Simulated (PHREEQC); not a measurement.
PHREEQC input (ion-association model, wateq4f.dat):

```
SOLUTION 1
  temp 20
  units mol/kgw
  pH 7 charge
  S(6) 0.0751
  Ni 0.0041
  Cl 0.1
  Na 0.1
  Mn(2) 0.071
END
```

Output (species under 1e-08 mol/kgw left out):

```
Initial solution 1.

-----------------------------Solution composition------------------------------

	Elements           Molality       Moles

	Cl                1.000e-01   1.000e-01
	Mn(2)             7.100e-02   7.100e-02
	Na                1.000e-01   1.000e-01
	Ni                4.100e-03   4.100e-03
	S(6)              7.510e-02   7.510e-02

----------------------------Description of solution----------------------------

                                       pH  =   6.413      Charge balance
                                       pe  =   4.000
                        Activity of water  =   0.995
                 Ionic strength (mol/kgw)  =   2.818e-01
                       Mass of water (kg)  =   1.000e+00
                 Total alkalinity (eq/kg)  =  -7.091e-16
                       Temperature (°C)  =  20.00
                  Electrical balance (eq)  =  -4.223e-11
 Percent error, 100*(Cat-|An|)/(Cat+|An|)  =  -0.00
                               Iterations  =   6
                                  Total H  = 1.110124e+02
                                  Total O  = 5.580662e+01

----------------------------Distribution of species----------------------------

                                               Log       Log       Log    mole V
   Species          Molality    Activity  Molality  Activity     Gamma  cm³/mol

   H+              4.916e-07   3.863e-07    -6.308    -6.413    -0.105      0.00
   OH-             2.567e-08   1.748e-08    -7.591    -7.757    -0.167     (0)
   H2O             5.551e+01   9.946e-01     1.744    -0.002     0.000     18.05
Cl            1.000e-01
   Cl-             9.483e-02   6.521e-02    -1.023    -1.186    -0.163     (0)
   MnCl+           4.766e-03   3.424e-03    -2.322    -2.465    -0.144     (0)
   NiCl+           1.595e-04   1.176e-04    -3.797    -3.930    -0.133     (0)
   MnCl2           9.134e-05   9.747e-05    -4.039    -4.011     0.028     (0)
   NiCl2           2.609e-05   2.783e-05    -4.584    -4.555     0.028     (0)
   MnCl3-          2.436e-06   1.751e-06    -5.613    -5.757    -0.144     (0)
Mn(2)         7.100e-02
   Mn+2            4.322e-02   1.289e-02    -1.364    -1.890    -0.525     (0)
   MnSO4           2.292e-02   2.446e-02    -1.640    -1.612     0.028     (0)
   MnCl+           4.766e-03   3.424e-03    -2.322    -2.465    -0.144     (0)
   MnCl2           9.134e-05   9.747e-05    -4.039    -4.011     0.028     (0)
   MnCl3-          2.436e-06   1.751e-06    -5.613    -5.757    -0.144     (0)
   MnOH+           7.843e-07   5.635e-07    -6.106    -6.249    -0.144     (0)
Na            1.000e-01
   Na+             9.459e-02   6.897e-02    -1.024    -1.161    -0.137     (0)
   NaSO4-          5.413e-03   3.935e-03    -2.267    -2.405    -0.138     (0)
Ni            4.100e-03
   Ni+2            2.435e-03   7.177e-04    -2.614    -3.144    -0.530     (0)
   NiSO4           1.476e-03   1.575e-03    -2.831    -2.803     0.028     (0)
   NiCl+           1.595e-04   1.176e-04    -3.797    -3.930    -0.133     (0)
   NiCl2           2.609e-05   2.783e-05    -4.584    -4.555     0.028     (0)
   Ni(SO4)2-2      3.524e-06   1.039e-06    -5.453    -5.983    -0.530     (0)
   NiOH+           2.421e-07   1.784e-07    -6.616    -6.749    -0.133     (0)
S(6)          7.510e-02
   SO4-2           4.528e-02   1.176e-02    -1.344    -1.930    -0.586     (0)
   MnSO4           2.292e-02   2.446e-02    -1.640    -1.612     0.028     (0)
   NaSO4-          5.413e-03   3.935e-03    -2.267    -2.405    -0.138     (0)
   NiSO4           1.476e-03   1.575e-03    -2.831    -2.803     0.028     (0)
   Ni(SO4)2-2      3.524e-06   1.039e-06    -5.453    -5.983    -0.530     (0)
   HSO4-           5.614e-07   3.969e-07    -6.251    -6.401    -0.151     (0)

------------------------------Saturation indices-------------------------------

  Phase               SI** log IAP   log K(293 K,   1 atm)

  Birnessite      -11.84     31.76   43.60  MnO2
  Bunsenite        -3.07      9.68   12.75  NiO
  H2(g)           -20.83    -23.95   -3.13  H2
  H2O(g)           -1.64     -0.00    1.64  H2O
  Halite           -3.92     -2.35    1.57  NaCl
  Hausmannite      -8.66     53.63   62.29  Mn3O4
  Manganite        -4.00     21.34   25.34  MnOOH
  Mirabilite       -2.92     -4.28   -1.35  Na2SO4:10H2O
  MnCl2:4H2O       -6.76     -4.27    2.49  MnCl2:4H2O
  MnSO4            -6.68     -3.82    2.86  MnSO4
  Morenosite       -2.69     -5.09   -2.40  NiSO4:7H2O
  Ni(OH)2          -0.74      9.68   10.42  Ni(OH)2
  Ni4(OH)6SO4      -8.04     23.96   32.00  Ni4(OH)6SO4
  Nsutite         -10.81     31.76   42.56  MnO2
  O2(g)           -43.26    -46.12   -2.85  O2
  Pyrochroite      -4.27     10.93   15.20  Mn(OH)2
  Pyrolusite      -10.44     31.76   42.19  MnO2
  Retgersite       -3.03     -5.09   -2.05  NiSO4:6H2O
  Thenardite       -4.08     -4.25   -0.17  Na2SO4

**For a gas, SI = log10(fugacity). Fugacity = pressure * phi / 1 atm.
  For ideal gases, phi = 1.
```

No solid was allowed to form. Complexes and solids missing from the database can't appear. Rows of some solids may be left out of the saturation table. The pe isn't typed and stays at its default of 4, so the indices of metals, sulfur and redox gases mean little.
